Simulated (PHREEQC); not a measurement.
Part of a PHREEQC output (ion-association model, wateq4f.dat) (species under 1e-09 mol/kgw left out):

```
Initial solution 1.

-----------------------------Solution composition------------------------------

	Elements           Molality       Moles

	C(4)              2.700e-04   2.700e-04
	K                 5.400e-04   5.400e-04
	Tma               1.100e-03   1.100e-03

----------------------------Description of solution----------------------------

                                       pH  =  11.201      Charge balance
                                       pe  =   4.000
                        Activity of water  =   1.000
                 Ionic strength (mol/kgw)  =   1.879e-03
                       Mass of water (kg)  =   1.000e+00
                 Total alkalinity (eq/kg)  =   1.640e-03
                       Total CO2 (mol/kg)  =   2.700e-04
                       Temperature (°C)  =  20.00
                  Electrical balance (eq)  =  -1.379e-15
 Percent error, 100*(Cat-|An|)/(Cat+|An|)  =  -0.00
                               Iterations  =   8
                                  Total H  = 1.110136e+02
                                  Total O  = 5.550816e+01

----------------------------Distribution of species----------------------------

                                               Log       Log       Log    mole V
   Species          Molality    Activity  Molality  Activity     Gamma  cm³/mol

   OH-             1.131e-03   1.078e-03    -2.947    -2.967    -0.021     (0)
   H2O             5.551e+01   9.999e-01     1.744    -0.000     0.000     18.05
C(4)          2.700e-04
   CO3-2           2.390e-04   1.981e-04    -3.622    -3.703    -0.081     (0)
   HCO3-           3.105e-05   2.962e-05    -4.508    -4.528    -0.020     (0)
K             5.400e-04
   K+              5.400e-04   5.147e-04    -3.268    -3.288    -0.021     (0)
Tma           1.100e-03
   Tma+            1.100e-03   1.049e-03    -2.959    -2.979    -0.021     (0)

------------------------------Saturation indices-------------------------------

  Phase               SI** log IAP   log K(293 K,   1 atm)

  CO2(g)           -7.94     -9.35   -1.41  CO2
  H2(g)           -30.40    -33.53   -3.13  H2
  H2O(g)           -1.64     -0.00    1.64  H2O
  O2(g)           -24.11    -26.96   -2.85  O2

**For a gas, SI = log10(fugacity). Fugacity = pressure * phi / 1 atm.
  For ideal gases, phi = 1.
```

### Question
What share of the C does its main species hold, and what mean charge does dissolved C carry?

### Answer
CO3-2 holds 89 % of the C; over all its species the charge per C is -1.89.

Precipitation was switched off in this run. (CH3)4N+ isn't in the database: it is added as a free cation with an ion size of 4 Å. Rows of some solids may be left out of the saturation table. The pe isn't typed and stays at its default of 4, so the indices of metals, sulfur and redox gases mean little.
